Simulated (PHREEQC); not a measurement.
Predominance of Ag at 25 °C: total Ag 1e-05 mol/kgw, in an inert sodium salt; pH is set by adding NaOH or an inert acid, and the ionic strength runs from 0.0010 to 0.14 mol/kgw over the map. No CO2 enters from the air. The second axis is pe, inside the stability field of water, with full redox equilibrium. Solids allowed: Ag2O, AgMetal. Others were left out.  Each point names the form that holds most of the Ag.

The numbers come from PHREEQC with the ion-association model, wateq4f.dat.

Task: Which form predominates at each of these points? (1) pH 5, pe 12.5 (Eh 0.74 V); (2) pH 3, pe 15.5 (Eh 0.92 V); (3) pH 3, pe 6.5 (Eh 0.38 V).

Result: (1) Ag+; (2) Ag+; (3) AgMetal (solid).

Phases and species missing from the database can't appear, and slow reactions may keep a real system off this map.
